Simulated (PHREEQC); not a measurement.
PHREEQC input (ion-association model, wateq4f.dat):

```
SOLUTION 1
  temp 25
  units mmol/kgw
  pH 7 charge
  S(-2) 0.55
END
```

Output (species under 1e-08 mol/kgw left out):

```
Initial solution 1.

-----------------------------Solution composition------------------------------

	Elements           Molality       Moles

	S(-2)             5.500e-04   5.500e-04

----------------------------Description of solution----------------------------

                                       pH  =   5.104      Charge balance
                                       pe  =   4.000
                        Activity of water  =   1.000
                 Ionic strength (mol/kgw)  =   7.901e-06
                       Mass of water (kg)  =   1.000e+00
                 Total alkalinity (eq/kg)  =   1.830e-19
                       Temperature (°C)  =  25.00
                  Electrical balance (eq)  =  -1.830e-19
 Percent error, 100*(Cat-|An|)/(Cat+|An|)  =  -0.00
                               Iterations  =   7
                                  Total H  = 1.110135e+02
                                  Total O  = 5.550622e+01

----------------------------Distribution of species----------------------------

                                               Log       Log       Log    mole V
   Species          Molality    Activity  Molality  Activity     Gamma  cm³/mol

   H+              7.901e-06   7.875e-06    -5.102    -5.104    -0.001      0.00
   H2O             5.551e+01   1.000e+00     1.744    -0.000     0.000     18.07
S(-2)         5.500e-04
   H2S             5.421e-04   5.421e-04    -3.266    -3.266     0.000     (0)
   HS-             7.899e-06   7.873e-06    -5.102    -5.104    -0.001     (0)

------------------------------Saturation indices-------------------------------

  Phase               SI** log IAP   log K(298 K,   1 atm)

  H2(g)           -18.21    -21.36   -3.15  H2
  H2O(g)           -1.51     -0.00    1.51  H2O
  H2S(g)           -2.27     -3.27   -1.00  H2S
  O2(g)           -46.77    -49.66   -2.89  O2
  Sulfur           10.11     -4.92  -15.03  S

**For a gas, SI = log10(fugacity). Fugacity = pressure * phi / 1 atm.
  For ideal gases, phi = 1.
```

No solid was allowed to form. The polysulfide entries of wateq4f.dat were taken out for this run. Rows of some solids may be left out of the saturation table. The pe isn't typed and stays at its default of 4, so the indices of metals, sulfur and redox gases mean little.
